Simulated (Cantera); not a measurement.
Feed: 1 mol acetone, 0.26 mol H₂O, 32 mol H₂, held at 12.0 bar.

Equilibrium computed with Cantera from the NASA thermochemical tables; the gas is ideal and each condensed phase is pure. Candidate condensed phases: C, C₆H₆, C₇H₈, C₈H₁₈, H₂O; 110 gas species. The feed counts by its element totals alone. Rates play no part. All values below are at 2273 K.

Base state: H₂ 0.957, CO 0.0345, C₂H₂ (acetylene) 0.00361, CH₄ 0.00248, H 0.00237, CH₃ 0.000116, C₂H₄ 7.31e-5, H₂O 1.80e-5 (mole fractions); condensed: C(graphite).

Q: What changes in the equilibrium state with this change: pressure from 12.0 bar to 0.00133 bar?

A: 
```tsv
species	before	after
H₂	0.957	0.765
H	0.00237	0.201
CO	0.0345	0.0310
C₂H₄	7.31e-5	5.19e-9
CH₄	0.00248	1.76e-7
H₂O	1.80e-5	1.43e-9
CH₃	0.000116	8.75e-7
C(graphite), mol	1.38	1.50
```
